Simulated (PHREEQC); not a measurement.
Predominance of Cd at 25 °C: total Cd 3e-05 mol/kgw, Cl 0.00049, in an inert sodium salt; pH is set by adding NaOH or an inert acid, and the ionic strength runs from 0.012 to 0.54 mol/kgw over the map. No CO2 enters from the air. The second axis is log10 of total C(4) in mol/kgw; Cd is present as Cd, under 0.21 atm of O2. The run lets Cd(OH)2, Otavite, CdOHCl precipitate or redissolve, and no other solid.  Each point names the form that holds most of the Cd.

The numbers come from PHREEQC with the ion-association model, wateq4f.dat.

Q: Which form predominates at each of these points? (1) pH 12.44, log total C(4) -4.33; (2) pH 5.69, log total C(4) -2.67; (3) pH 10.75, log total C(4) -1.42.

A: (1) Cd(OH)2 (solid); (2) Cd+2; (3) Otavite (solid).

Phases and species missing from the database can't appear, and slow reactions may keep a real system off this map.
